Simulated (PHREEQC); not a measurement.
Predominance of Pb at 10 °C: total Pb 0.0006 mol/kgw, in an inert sodium salt; pH is set by adding NaOH or an inert acid, and the ionic strength runs from 0.013 to 0.54 mol/kgw over the map. No CO2 enters from the air. The second axis is log10 of total S(6) in mol/kgw; Pb is present as Pb, under 0.21 atm of O2. Solids allowed: Litharge, Anglesite, Larnakite. Others were left out.  Each point names the form that holds most of the Pb.

All values are PHREEQC results (ion-association model, wateq4f.dat), not measurements.

```
log total S(6) | pH from 1 to 9 in steps of 0.5
  -0.9 | 1  1  1  1  1  1  1  1  1  1  1  1  1  3  3  3  3
 -1.23 | 1  1  1  1  1  1  1  1  1  1  1  1  3  3  3  3  3
 -1.57 | 1  1  1  1  1  1  1  1  1  1  1  1  3  3  3  3  3
  -1.9 | 1  1  1  1  1  1  1  1  1  1  1  1  3  3  3  3  3
 -2.23 | 1  1  1  1  1  1  1  1  1  1  1  1  3  3  3  3  3
 -2.57 | 1  1  1  1  1  1  1  1  1  1  1  3  3  3  3  3  3
  -2.9 | 2  1  1  1  1  1  1  1  1  1  1  3  3  3  3  3  3
 -3.23 | 2  2  1  1  1  1  1  1  1  1  3  3  3  3  3  3  3
 -3.57 | 2  2  2  2  2  2  2  2  2  2  3  3  3  3  3  3  3
  -3.9 | 2  2  2  2  2  2  2  2  2  2  2  2  2  3  3  3  3
 -4.23 | 2  2  2  2  2  2  2  2  2  2  2  2  2  2  4  4  5
 -4.57 | 2  2  2  2  2  2  2  2  2  2  2  2  2  2  4  4  5
  -4.9 | 2  2  2  2  2  2  2  2  2  2  2  2  2  2  4  5  5
```

Key: 1 = Anglesite (solid), 2 = Pb+2, 3 = Larnakite (solid), 4 = PbOH+, 5 = Pb3(OH)4+2.

Phases and species missing from the database can't appear, and slow reactions may keep a real system off this map. Constants without temperature data keep their 25 °C values here.
